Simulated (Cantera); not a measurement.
A Cantera script and what it prints.

```python
import numpy as np
import cantera as ct

gas_names = """
    OH Cs O3 H2O
""".split()
cond_names = """
    CsOH(a) CsOH(b) CsOH(c) CsOH(L) Cs(cr) Cs(L)
""".split()


# ... load() reads the species with a 1 bar reference pressure and builds the phases ...
species = {s.name: s for s in load("nasa_gas.yaml", gas_names) + load("nasa_condensed.yaml", cond_names)}
# Each term lists the table entries of one substance; the one whose range holds T is used.
reactions = {
    'CsOH = Cs + OH(g)':
        [(-1, ['CsOH(a)', 'CsOH(b)', 'CsOH(c)', 'CsOH(L)']), (1, ['Cs(cr)', 'Cs(L)']), (1, ['OH'])],
    '6 Cs(g) + O3(g) + 3 H2O(g) = 6 CsOH':
        [(-6, ['Cs']), (-1, ['O3']), (-3, ['H2O']), (6, ['CsOH(a)', 'CsOH(b)', 'CsOH(c)', 'CsOH(L)'])],
}


def pick(names, T):
    return next(species[n] for n in names if species[n].thermo.min_temp <= T <= species[n].thermo.max_temp)


results = []
for label, terms in reactions.items():
    print(label)
    print("     T/K   dH/kJ  dS/(J/K)   dG/kJ   log10 K")
    for T in [750, 800, 850, 900, 950, 1000]:
        used = [(nu, pick(names, T)) for nu, names in terms]
        dH = sum(nu * s.thermo.h(T) for nu, s in used) / 1e6
        dS = sum(nu * s.thermo.s(T) for nu, s in used) / 1e3
        dG = dH - T * dS / 1e3
        logK = -dG * 1e6 / (ct.gas_constant * T * np.log(10))
        results.append((label, T, dH, dS, dG, logK, [s.name for _, s in used]))
        print(f"{T:8g} {dH:8.1f} {dS:8.1f} {dG:8.1f} {logK:8.2f}")
```

Output:

```
CsOH = Cs + OH(g)
     T/K   dH/kJ  dS/(J/K)   dG/kJ   log10 K
     750    437.8    138.2    334.2   -23.28
     800    436.7    136.7    327.4   -21.37
     850    435.6    135.3    320.6   -19.70
     900    434.5    134.1    313.8   -18.21
     950    433.4    132.9    307.1   -16.89
    1000    432.3    131.8    300.5   -15.70
6 Cs(g) + O3(g) + 3 H2O(g) = 6 CsOH
     T/K   dH/kJ  dS/(J/K)   dG/kJ   log10 K
     750  -2216.1   -951.9  -1502.1   104.61
     800  -2206.3   -939.3  -1454.8    94.99
     850  -2196.6   -927.6  -1408.2    86.53
     900  -2187.0   -916.6  -1362.0    79.05
     950  -2177.6   -906.4  -1316.5    72.38
    1000  -2168.3   -896.9  -1271.4    66.41
```

Standard-state values (1 bar) from the NASA 1993 polynomials, evaluated with Cantera. Condensed species are held in their standard states even where they would react or evaporate.
